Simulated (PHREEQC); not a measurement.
Acid mine or pickling water: an equilibrium model

Synthetic water in mg/L, 25 °C, pH 2.27, pe 8.4:

| constituent | mg/L |
|---|---|
| Na | 177 |
| K | 131 |
| Ca | 721 |
| Mg | 246 |
| Cl | 539 |
| S(6) as SO4 | 3090 |
| B | 0.237 |
| Cd | 15.8 |
| Cu(2) | 7.09 |
| Mn(2) | 2.62 |

Na is adjusted to close the charge balance.
Valence states are taken as typed.

Equilibrium calculation in PHREEQC: ion-association model, wateq4f.dat.

Task: Give the saturation index SI = log(IAP/K) of Mirabilite (Na2SO4:10H2O), Halite (NaCl), Chalcanthite (CuSO4:5H2O), Epsomite (MgSO4:7H2O), Gypsum (CaSO4:2H2O), before anything precipitates. Which could form?

Result: Mirabilite -5.46; Halite -5.71; Chalcanthite -4.07; Epsomite -2.63; Gypsum +0.07. Supersaturated: Gypsum. (pH 2.27.)
